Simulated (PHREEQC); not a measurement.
PHREEQC input (ion-association model, wateq4f.dat):

```
SOLUTION 1
  temp 25
  units mol/kgw
  pH 7 charge
  N(5) 0.34
  Mg 0.17
END
```

Output (species under 1e-10 mol/kgw left out):

```
Initial solution 1.

-----------------------------Solution composition------------------------------

	Elements           Molality       Moles

	Mg                1.700e-01   1.700e-01
	N(5)              3.400e-01   3.400e-01

----------------------------Description of solution----------------------------

                                       pH  =   6.347      Charge balance
                                       pe  =   4.000
                        Activity of water  =   0.991
                 Ionic strength (mol/kgw)  =   5.100e-01
                       Mass of water (kg)  =   1.000e+00
                 Total alkalinity (eq/kg)  =   9.417e-11
                       Temperature (°C)  =  25.00
                  Electrical balance (eq)  =   2.132e-09
 Percent error, 100*(Cat-|An|)/(Cat+|An|)  =   0.00
                               Iterations  =   3
                                  Total H  = 1.110124e+02
                                  Total O  = 5.652622e+01

----------------------------Distribution of species----------------------------

                                               Log       Log       Log    mole V
   Species          Molality    Activity  Molality  Activity     Gamma  cm³/mol

   H+              5.891e-07   4.499e-07    -6.230    -6.347    -0.117      0.00
   OH-             3.496e-08   2.206e-08    -7.456    -7.656    -0.200     (0)
   H2O             5.551e+01   9.913e-01     1.744    -0.004     0.000     18.07
Mg            1.700e-01
   Mg+2            1.700e-01   4.969e-02    -0.770    -1.304    -0.534     (0)
   MgOH+           5.542e-07   3.976e-07    -6.256    -6.401    -0.144     (0)
N(5)          3.400e-01
   NO3-            3.400e-01   2.078e-01    -0.469    -0.682    -0.214     (0)

------------------------------Saturation indices-------------------------------

  Phase               SI** log IAP   log K(298 K,   1 atm)

  Brucite          -5.46     11.38   16.84  Mg(OH)2
  H2(g)           -20.69    -23.84   -3.15  H2
  H2O(g)           -1.51     -0.00    1.51  H2O
  O2(g)           -41.81    -44.70   -2.89  O2

**For a gas, SI = log10(fugacity). Fugacity = pressure * phi / 1 atm.
  For ideal gases, phi = 1.
```

Precipitation was switched off in this run. Species that the database lacks are ignored. Rows of some solids may be left out of the saturation table. The pe isn't typed and stays at its default of 4, so the indices of metals, sulfur and redox gases mean little.
